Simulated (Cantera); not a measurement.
Mixture: C₂H₄ : O₂ : N₂ = 1 : 5.17 : 19.4 (molar parts), equivalence ratio 0.58, at 1000000 Pa, adiabatic and at constant volume. Ignition delay is the time to a rise of 400 K.

Computed with Cantera and GRI-Mech 3.0 (53 species, 325 reactions). GRI-Mech 3.0 was tuned for natural gas; its chemistry of ethylene as a main component is partial and can be far from experiment.

### Question
What does this change do: O2 5.17 to 1.6 parts?

### Answer
```json
[
 {"quantity": "delay at 1250 K", "before": "0.296 ms", "after": "0.385 ms"},
 {"quantity": "delay at 1350 K", "before": "37.1 µs", "after": "42.2 µs"},
 {"quantity": "delay at 1450 K", "before": "9.51 µs", "after": "11.9 µs"},
 {"quantity": "delay at 1550 K", "before": "4.58 µs", "after": "6.32 µs"},
 {"quantity": "delay at 1650 K", "before": "2.80 µs", "after": "4.15 µs"},
 {"quantity": "apparent activation energy between 1550 and 1650 K", "before": "110 kJ/mol", "after": "89 kJ/mol"}
]
```
Where the delays flatten at high temperature, the 400 K rule measures the pace of heat release, not the induction time.
